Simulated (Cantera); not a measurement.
## Ignition delay

Mixture: C₂H₄ : O₂ : N₂ = 1 : 2.5 : 9.4 (molar parts), equivalence ratio 1.2, at 10.0 bar, adiabatic and at constant pressure. Ignition delay is the time to a rise of 400 K.

Detailed kinetics in Cantera: GRI-Mech 3.0 (53 species, 325 reactions). GRI-Mech 3.0 was tuned for natural gas; its chemistry of ethylene as a main component is partial and can be far from experiment.

| T0 (K) | delay (ms) |
|---|---|
| 1150 | 3.30 |
| 1200 | 0.947 |
| 1250 | 0.283 |
| 1300 | 0.0954 |
| 1350 | 0.0356 |
| 1400 | 0.0154 |
| 1450 | 0.00835 |

```
Property                                                 Value
--------------------------------------------------  ----------
apparent activation energy between 1350 and 1450 K  240 kJ/mol
```
